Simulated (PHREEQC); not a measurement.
Model water analysis in mg/kgw, 25 °C, pH 4.08, pe 12.8:

| constituent | mg/kgw |
|---|---|
| Na | 101 |
| K | 6.12 |
| Ca | 168 |
| Mg | 9.65 |
| Cl | 162 |
| S(6) as SO4 | 442 |
| Zn | 8.21 |
| Ba | 0.497 |
| Cu(2) | 1.79 |
| O(0) (dissolved oxygen) | 0.0514 |
| Fe(3) | 0.24 |

Valence states are taken as typed.

The numbers come from PHREEQC with the ion-association model, phreeqc.dat.

Each row changes one thing in this solution. This is a speciation only: nothing precipitates in the calculation.

| case | ionic strength (mol/kgw) | SO4-2 (mol/kgw) | Ca+2 (mol/kgw) | CaSO4 (mol/kgw) | Mg+2 (mol/kgw) | Zn+2 (mol/kgw) | SI of Jarosite-K (KFe3(SO4)2(OH)6) | SI of Gypsum (CaSO4:2H2O) |
|---|---|---|---|---|---|---|---|---|
| as made | 0.0196 | 0.00364 | 0.00343 | 0.000763 | 0.000306 | 9.61e-5 | +0.23 | -0.79 |
| Zn from 8.21 to 4.11 mg/kgw | 0.0195 | 0.00365 | 0.00343 | 0.000766 | 0.000306 | [?] | +0.24 | -0.78 |
| temperature from 25 to 15 °C at the same typed pH | 0.0198 | 0.00370 | 0.00346 | [?] | 0.000322 | [?] | +0.53 | -0.77 |
| all concentrations times 3 at the same typed pH | 0.0539 | 0.00966 | 0.00928 | [?] | 0.000806 | 0.000249 | +2.50 | -0.15 |

Question: What belongs in the gaps?

Answer: 
- Zn from 8.21 to 4.11 mg/kgw, Zn+2 (mol/kgw): 4.81e-5
- temperature from 25 to 15 °C at the same typed pH, CaSO4 (mol/kgw): 0.000731
- temperature from 25 to 15 °C at the same typed pH, Zn+2 (mol/kgw): 9.74e-5
- all concentrations times 3 at the same typed pH, CaSO4 (mol/kgw): 0.00330

Some of these states are supersaturated (in Barite, Jarosite-K, for instance).
